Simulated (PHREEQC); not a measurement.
**Brine: an equilibrium model**

Dissolve 0.44 mol MgSO4, 0.18 mol K2SO4 and 0.9 mol MgCl2 per kg of water at 75 °C and 500 atm. Closed to the air; pH follows from the charge balance.

All values are PHREEQC results (Pitzer model, pitzer.dat), not measurements.

Question: Give the saturation index SI = log(IAP/K) of Sylvite (KCl), Arcanite (K2SO4), Bischofite (MgCl2:6H2O), Kieserite (MgSO4:H2O), Hexahydrite (MgSO4:6H2O), Carnallite (KMgCl3:6H2O), before anything precipitates. Which could form?

Answer: Sylvite -1.92; Arcanite -2.06; Bischofite -4.57; Kieserite -1.50; Hexahydrite -1.23; Carnallite -5.68. All of them are undersaturated.

Under pressure, the constants of complexes without a molar volume in the database are unreliable. At this temperature some constants are extrapolated from 25 °C, and those without enthalpy data are left unchanged.

A positive SI says that a solid can form, not how fast.
